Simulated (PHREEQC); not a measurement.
Part of a PHREEQC output (ion-association model, phreeqc.dat) (species under 1e-09 mol/kgw left out):

```
Initial solution 1.

-----------------------------Solution composition------------------------------

	Elements           Molality       Moles

	C(4)              2.100e-05   2.100e-05
	Na                1.700e-03   1.700e-03

----------------------------Description of solution----------------------------

                                       pH  =  11.195      Charge balance
                                       pe  =   4.000
    Specific Conductance (µS/cm,  25°C)  = 403
                        Density (g/cm³)  =   0.99712
                               Volume (L)  =   1.00296
                        Activity of water  =   1.000
                 Ionic strength (mol/kgw)  =   1.718e-03
                       Mass of water (kg)  =   1.000e+00
                 Total alkalinity (eq/kg)  =   1.700e-03
                       Total CO2 (mol/kg)  =   2.100e-05
                       Temperature (°C)  =  25.00
                  Electrical balance (eq)  =  -5.934e-15
 Percent error, 100*(Cat-|An|)/(Cat+|An|)  =  -0.00
                               Iterations  =   8
                                  Total H  = 1.110141e+02
                                  Total O  = 5.550794e+01

----------------------------Distribution of species----------------------------

                                               Log       Log       Log    mole V
   Species          Molality    Activity  Molality  Activity     Gamma  cm³/mol

   OH-             1.660e-03   1.585e-03    -2.780    -2.800    -0.020     -4.10
   H2O             5.551e+01   9.999e-01     1.744    -0.000     0.000     18.07
C(4)          2.100e-05
   CO3-2           1.833e-05   1.529e-05    -4.737    -4.815    -0.079     -5.24
   HCO3-           2.179e-06   2.083e-06    -5.662    -5.681    -0.020     24.69
   NaCO3-          4.842e-07   4.623e-07    -6.315    -6.335    -0.020     -1.02
   NaHCO3          1.901e-09   1.901e-09    -8.721    -8.721     0.000      1.80
Na            1.700e-03
   Na+             1.700e-03   1.623e-03    -2.770    -2.790    -0.020     -1.46
   NaCO3-          4.842e-07   4.623e-07    -6.315    -6.335    -0.020     -1.02
   NaHCO3          1.901e-09   1.901e-09    -8.721    -8.721     0.000      1.80

------------------------------Saturation indices-------------------------------

  Phase               SI** log IAP   log K(298 K,   1 atm)

  CO2(g)           -9.06    -10.52   -1.47  CO2
  H2(g)           -30.44    -33.54   -3.10  H2
  H2O(g)           -1.50     -0.00    1.50  H2O
  O2(g)           -22.41    -25.30   -2.89  O2

**For a gas, SI = log10(fugacity). Fugacity = pressure * phi / 1 atm.
  For ideal gases, phi = 1.
```

Q: What share of the C does its main species hold, and what mean charge does dissolved C carry?

A: CO3-2 holds 87 % of the C; over all its species the charge per C is -1.87.

Precipitation was switched off in this run. Complexes and solids missing from the database can't appear. Rows of some solids may be left out of the saturation table. The pe isn't typed and stays at its default of 4, so the indices of metals, sulfur and redox gases mean little.
